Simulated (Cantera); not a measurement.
An adiabatic, constant-pressure homogeneous reactor starts with CH4 : O2 : N2 = 1 : 1.18 : 5.41 (molar parts), at 1450 K and 0.890 bar. Integrator tolerance rtol = 1e-08.

Cantera simulation using GRI-Mech 3.0 (53 species, 325 reactions); the numbers are that mechanism's predictions, not measurements.

### Question
What does this change do: initial temperature 1450 to 1425 K?

### Answer
```csv
quantity,before,after
time of steepest temperature rise,3.31 ms,4.40 ms
temperature at 10.0 s,2515 K,2498 K
equilibrium temperature,2515 K,2498 K
x(CH4) at 10.0 s,1.45e-12 (gas-phase equilibrium 1.64e-12),1.57e-12 (gas-phase equilibrium 1.77e-12)
x(O2) at 10.0 s,9.41e-5 (gas-phase equilibrium 9.41e-5),7.95e-5 (gas-phase equilibrium 7.95e-5)
x(CH2O) at 10.0 s,3.27e-9 (gas-phase equilibrium 3.27e-9),3.27e-9 (gas-phase equilibrium 3.27e-9)
x(H2O2) at 10.0 s,9.02e-9 (gas-phase equilibrium 9.02e-9),8.00e-9 (gas-phase equilibrium 8.00e-9)
x(C2H4) at 10.0 s,<1e-12 (gas-phase equilibrium <1e-12),<1e-12 (gas-phase equilibrium <1e-12)
x(C2H) at 10.0 s,<1e-12 (gas-phase equilibrium <1e-12),<1e-12 (gas-phase equilibrium <1e-12)
x(CO2) at 10.0 s,0.0219 (gas-phase equilibrium 0.0219),0.0221 (gas-phase equilibrium 0.0221)
```

### Question
What does this change do: 0.53 parts H2 added?

### Answer
```tsv
quantity	before	after
time of steepest temperature rise	3.31 ms	0.596 ms
temperature at 10.0 s	2515 K	2465 K
equilibrium temperature	2515 K	2465 K
x(CH4) at 10.0 s	1.45e-12 (gas-phase equilibrium 1.64e-12)	5.97e-12 (gas-phase equilibrium 6.73e-12)
x(O2) at 10.0 s	9.41e-5 (gas-phase equilibrium 9.41e-5)	2.57e-5 (gas-phase equilibrium 2.57e-5)
x(CH2O) at 10.0 s	3.27e-9 (gas-phase equilibrium 3.27e-9)	4.87e-9 (gas-phase equilibrium 4.87e-9)
x(H2O2) at 10.0 s	9.02e-9 (gas-phase equilibrium 9.02e-9)	4.20e-9 (gas-phase equilibrium 4.20e-9)
x(C2H4) at 10.0 s	<1e-12 (gas-phase equilibrium <1e-12)	<1e-12 (gas-phase equilibrium <1e-12)
x(C2H) at 10.0 s	<1e-12 (gas-phase equilibrium <1e-12)	<1e-12 (gas-phase equilibrium <1e-12)
x(CO2) at 10.0 s	0.0219 (gas-phase equilibrium 0.0219)	0.0150 (gas-phase equilibrium 0.0150)
```

### Question
What does this change do: initial temperature 1450 to 973 K?

### Answer
```
quantity                                                              before                                      after
---------------------------------  -----------------------------------------  -----------------------------------------
time of steepest temperature rise                                    3.31 ms                                     3.25 s
temperature at 10.0 s                                                 2515 K                                     2145 K
equilibrium temperature                                               2515 K                                     2145 K
x(CH4) at 10.0 s                   1.45e-12 (gas-phase equilibrium 1.64e-12)  9.75e-12 (gas-phase equilibrium 1.11e-11)
x(O2) at 10.0 s                      9.41e-5 (gas-phase equilibrium 9.41e-5)    1.34e-6 (gas-phase equilibrium 1.34e-6)
x(CH2O) at 10.0 s                    3.27e-9 (gas-phase equilibrium 3.27e-9)    3.38e-9 (gas-phase equilibrium 3.38e-9)
x(H2O2) at 10.0 s                    9.02e-9 (gas-phase equilibrium 9.02e-9)  4.33e-10 (gas-phase equilibrium 4.33e-10)
x(C2H4) at 10.0 s                      <1e-12 (gas-phase equilibrium <1e-12)      <1e-12 (gas-phase equilibrium <1e-12)
x(C2H) at 10.0 s                       <1e-12 (gas-phase equilibrium <1e-12)      <1e-12 (gas-phase equilibrium <1e-12)
x(CO2) at 10.0 s                       0.0219 (gas-phase equilibrium 0.0219)      0.0250 (gas-phase equilibrium 0.0250)
```
Below about 1000 K GRI-Mech 3.0 lacks low-temperature oxidation paths.
